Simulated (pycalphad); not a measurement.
Computed with pycalphad from the COST 507 light-alloy database (1999), at 1 atm. No gas phase is included, though pure Mg would boil below 1650 K. These are 1990s assessments: newer ones move some temperatures and phases. Not assessed as a whole: an extrapolation from subsystems, which can miss ternary compounds. Kinetics are ignored, which matters at the lower temperatures.

Task: How does the equilibrium phase assembly of Mg-1.58Al-13.4Si-1.29Cu (at.%) change on cooling from 1650 K to 350 K?

Result: 
```csv
T (K),phases above,phases below
1203.2,liquid,liquid + MG2SI
883.7,liquid + MG2SI,hcp + liquid + MG2SI
795.0,hcp + liquid + MG2SI,hcp + LAVES_C15 + MG2SI
671.1,hcp + LAVES_C15 + MG2SI,hcp + LAVES_C15 + LAVES_C36 + MG2SI
637.8,hcp + LAVES_C15 + LAVES_C36 + MG2SI,hcp + LAVES_C36 + MG2SI
399.4,hcp + LAVES_C36 + MG2SI,hcp + LAVES_C36 + MG2SI + QPHASE
```
Changes were sought between steps of 25 K, so a narrower field can be missed.

Database names, with the compositions (at.%) that they take in these runs: MG2SI: Mg 67 Si 33; LAVES_C15: Cu 38 Mg 33 Al 27-29; LAVES_C36: Al 32-36 Cu 31-34 Mg 33; QPHASE: Al 44 Mg 38 Cu 19.
